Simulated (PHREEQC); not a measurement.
Predominance of Fe at 25 °C: total Fe 0.001 mol/kgw, in an inert sodium salt; pH is set by adding NaOH or an inert acid, and the ionic strength runs from 0.10 to 0.25 mol/kgw over the map. No CO2 enters from the air. The second axis is pe, inside the stability field of water, with full redox equilibrium. Only these solids could form: Hematite, Magnetite.  Each point names the form that holds most of the Fe.

Model: ion-association model, wateq4f.dat, run in PHREEQC.

Problem. Which form predominates at each of these points? (1) pH 13, pe 6 (Eh 0.35 V); (2) pH 3, pe 0 (Eh 0.00 V); (3) pH 10, pe -2 (Eh -0.12 V); (4) pH 11, pe -9 (Eh -0.53 V); (5) pH 9, pe -7 (Eh -0.41 V).

Solution. (1) Hematite (solid); (2) Fe+2; (3) Hematite (solid); (4) Magnetite (solid); (5) Magnetite (solid).

Phases and species missing from the database can't appear, and slow reactions may keep a real system off this map.  Solid Fe(OH)2 and iron metal are not in the database.
